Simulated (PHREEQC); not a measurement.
PHREEQC input (ion-association model, phreeqc.dat):

```
SOLUTION 1
  temp 25
  units mmol/kgw
  pH 7 charge
  N(5) 2
  Li 2
  Na 0.041
END
```

Output (species under 1e-08 mol/kgw left out):

```
Initial solution 1.

-----------------------------Solution composition------------------------------

	Elements           Molality       Moles

	Li                2.000e-03   2.000e-03
	N(5)              2.000e-03   2.000e-03
	Na                4.100e-05   4.100e-05

----------------------------Description of solution----------------------------

                                       pH  =   9.586      Charge balance
                                       pe  =   4.000
    Specific Conductance (µS/cm,  25°C)  = 222
                        Density (g/cm³)  =   0.99713
                               Volume (L)  =   1.00302
                        Activity of water  =   1.000
                 Ionic strength (mol/kgw)  =   2.041e-03
                       Mass of water (kg)  =   1.000e+00
                 Total alkalinity (eq/kg)  =   4.100e-05
                       Temperature (°C)  =  25.00
                  Electrical balance (eq)  =  -1.562e-16
 Percent error, 100*(Cat-|An|)/(Cat+|An|)  =  -0.00
                               Iterations  =   4
                                  Total H  = 1.110125e+02
                                  Total O  = 5.551226e+01

----------------------------Distribution of species----------------------------

                                               Log       Log       Log    mole V
   Species          Molality    Activity  Molality  Activity     Gamma  cm³/mol

   OH-             4.100e-05   3.898e-05    -4.387    -4.409    -0.022     -4.09
   H2O             5.551e+01   9.999e-01     1.744    -0.000     0.000     18.07
Li            2.000e-03
   Li+             2.000e-03   1.905e-03    -2.699    -2.720    -0.021     -1.40
N(5)          2.000e-03
   NO3-            2.000e-03   1.901e-03    -2.699    -2.721    -0.022     29.50
Na            4.100e-05
   Na+             4.100e-05   3.901e-05    -4.387    -4.409    -0.022     -1.46

------------------------------Saturation indices-------------------------------

  Phase               SI** log IAP   log K(298 K,   1 atm)

  H2(g)           -27.22    -30.32   -3.10  H2
  H2O(g)           -1.50     -0.00    1.50  H2O
  O2(g)           -28.85    -31.74   -2.89  O2

**For a gas, SI = log10(fugacity). Fugacity = pressure * phi / 1 atm.
  For ideal gases, phi = 1.
```

This is a speciation only: nothing precipitates in the calculation. Rows of some solids may be left out of the saturation table. The pe isn't typed and stays at its default of 4, so the indices of metals, sulfur and redox gases mean little.
